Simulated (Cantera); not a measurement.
What does this Cantera script print?

```python
import numpy as np
import cantera as ct

gas_names = """
    O2 F2
""".split()
cond_names = """
    Ca(L) CaF2(L) CaO(s)
""".split()


# ... load() reads the species with a 1 bar reference pressure and builds the phases ...
species = {s.name: s for s in load("nasa_gas.yaml", gas_names) + load("nasa_condensed.yaml", cond_names)}
T = 1775
g = {n: (s.thermo.h(T) - T * s.thermo.s(T)) / (ct.gas_constant * T * np.log(10)) for n, s in species.items()}
valid = cond_names  # the entries whose range holds T


def stable(la, lb):
    # potentials (over RT ln 10) of the two non-metals from log10 p(O2) and log10 p(F2) in bar
    mu = {}
    mu["O"] = (g["O2"] + la) / 2
    mu["F"] = (g["F2"] + lb) / 2
    cost = {}
    for n in valid:
        c = species[n].composition
        cost[n] = (g[n] - sum(c.get(e, 0) * m for e, m in mu.items())) / c["Ca"]
    return min(cost, key=cost.get)


results = []
for lb in [0, -2.7, -5.3, -8, -10.7, -13.3, -16, -18.7, -21.3, -24]:
    row = [stable(la, lb) for la in [-19, -18.1, -17.3, -16.4, -15.5, -14.7, -13.8, -12.9, -12, -11.2, -10.3, -9.4, -8.6, -7.7, -6.8, -6, -5.1, -4.2, -3.3, -2.5, -1.6, -0.7, 0.1, 1]]
    results.append(row)
    print(f"{lb:6.1f}  " + " ".join(f"{valid.index(n):x}" for n in row))
print("key: " + ", ".join(f"{i:x} {n}" for i, n in enumerate(valid)))
```

It prints:

```
   0.0  1 1 1 1 1 1 1 1 1 1 1 1 1 1 1 1 1 1 1 1 1 1 1 1
  -2.7  1 1 1 1 1 1 1 1 1 1 1 1 1 1 1 1 1 1 1 1 1 1 1 1
  -5.3  1 1 1 1 1 1 1 1 1 1 1 1 1 1 1 1 1 1 1 1 1 1 1 1
  -8.0  1 1 1 1 1 1 1 1 1 1 1 1 1 1 1 1 1 1 1 1 1 1 1 1
 -10.7  1 1 1 1 1 1 1 1 1 1 1 1 1 1 1 1 1 1 1 1 1 1 1 1
 -13.3  1 1 1 1 1 1 1 1 1 1 1 1 1 1 1 1 1 1 1 1 1 1 1 1
 -16.0  1 1 1 1 1 1 1 1 1 1 1 1 1 1 1 1 1 1 1 2 2 2 2 2
 -18.7  1 1 1 1 1 1 1 1 1 1 1 1 1 2 2 2 2 2 2 2 2 2 2 2
 -21.3  1 1 1 1 1 1 1 2 2 2 2 2 2 2 2 2 2 2 2 2 2 2 2 2
 -24.0  2 2 2 2 2 2 2 2 2 2 2 2 2 2 2 2 2 2 2 2 2 2 2 2
key: 0 Ca(L), 1 CaF2(L), 2 CaO(s)
```

Cantera with NASA thermochemical tables; ideal gases at 1 bar, condensed phases pure. Not in the tables: oxide halides.
